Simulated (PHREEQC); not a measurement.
Part of a PHREEQC output (ion-association model, phreeqc.dat) (species under 1e-09 mol/kgw left out):

```
Initial solution 1.

-----------------------------Solution composition------------------------------

	Elements           Molality       Moles

	Br                1.800e-03   1.800e-03
	Ca                9.400e-03   9.400e-03
	Cl                4.388e-01   4.388e-01
	Cu(2)             2.100e-01   2.100e-01

----------------------------Description of solution----------------------------

                                       pH  =   2.864      Charge balance
                                       pe  =   4.000
    Specific Conductance (µS/cm,  25°C)  = 30712
                        Density (g/cm³)  =   1.02313
                               Volume (L)  =   1.00615
                        Activity of water  =   0.990
                 Ionic strength (mol/kgw)  =   5.669e-01
                       Mass of water (kg)  =   1.000e+00
                 Total alkalinity (eq/kg)  =  -1.800e-03
                       Temperature (°C)  =  25.00
                  Electrical balance (eq)  =   3.825e-14
 Percent error, 100*(Cat-|An|)/(Cat+|An|)  =   0.00
                               Iterations  =   9
                                  Total H  = 1.110142e+02
                                  Total O  = 5.550622e+01

----------------------------Distribution of species----------------------------

                                               Log       Log       Log    mole V
   Species          Molality    Activity  Molality  Activity     Gamma  cm³/mol

   H+              1.801e-03   1.369e-03    -2.745    -2.864    -0.119      0.00
   H2O             5.551e+01   9.896e-01     1.744    -0.005     0.000     18.07
Br            1.800e-03
   Br-             1.800e-03   1.084e-03    -2.745    -2.965    -0.220     25.18
Ca            9.400e-03
   Ca+2            9.400e-03   2.398e-03    -2.027    -2.620    -0.593    -16.78
Cl            4.388e-01
   Cl-             3.906e-01   2.507e-01    -0.408    -0.601    -0.193     18.73
   CuCl+           4.181e-02   2.681e-02    -1.379    -1.572    -0.193      1.73
   CuCl2           3.167e-03   3.608e-03    -2.499    -2.443     0.057     31.02
   CuCl3-          5.005e-06   3.209e-06    -5.301    -5.494    -0.193     (0)
   CuCl4-2         1.960e-08   4.031e-09    -7.708    -8.395    -0.687     (0)
Cu(2)         2.100e-01
   Cu+2            1.650e-01   3.973e-02    -0.782    -1.401    -0.618    -25.39
   CuCl+           4.181e-02   2.681e-02    -1.379    -1.572    -0.193      1.73
   CuCl2           3.167e-03   3.608e-03    -2.499    -2.443     0.057     31.02
   CuCl3-          5.005e-06   3.209e-06    -5.301    -5.494    -0.193     (0)
   CuOH+           4.480e-07   2.872e-07    -6.349    -6.542    -0.193     (0)
   Cu2(OH)2+2      1.221e-07   3.610e-08    -6.913    -7.443    -0.529     (0)
   CuCl4-2         1.960e-08   4.031e-09    -7.708    -8.395    -0.687     (0)

------------------------------Saturation indices-------------------------------

  Phase               SI** log IAP   log K(298 K,   1 atm)

  H2(g)           -13.78    -16.88   -3.10  H2
  H2O(g)           -1.51     -0.00    1.50  H2O
  O2(g)           -55.74    -58.63   -2.89  O2

**For a gas, SI = log10(fugacity). Fugacity = pressure * phi / 1 atm.
  For ideal gases, phi = 1.
```

Q: What share of the Cu does its main species hold, and what mean charge does dissolved Cu carry?

A: Cu+2 holds 79 % of the Cu; over all its species the charge per Cu is 1.77.

Precipitation was switched off in this run. Rows of some solids may be left out of the saturation table. The pe isn't typed and stays at its default of 4, so the indices of metals, sulfur and redox gases mean little. The printed conductance leaves out ions that have no diffusion coefficient in the database.
